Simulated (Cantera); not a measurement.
**Equilibrium for metals in furnace atmospheres: Ti + NH3 + H2**

A closed system holds: 1 mol Ti, 0.36 mol NH3, 3 mol H2, held at 1273 K and 13.3 mbar.

Method: chemical equilibrium by Gibbs-energy minimisation in Cantera with the NASA 1993 tables (ideal gas, pure condensed phases). Candidate condensed phases: Ti, TiN; 10 gas species. Mutual solubility and eutectic melting of coexisting phases are not modelled. TiN: taken at fixed stoichiometry. Condensed phases not in the tables: Ti2N, N, O or C dissolved in the metal. Rates play no part.

```
Item           Result
----------  ---------
x(H2)           1.000
x(H)          6.18e-6
n(Ti(β))    0.640 mol
n(TiN(s))   0.360 mol
gas amount  3.540 mol
```
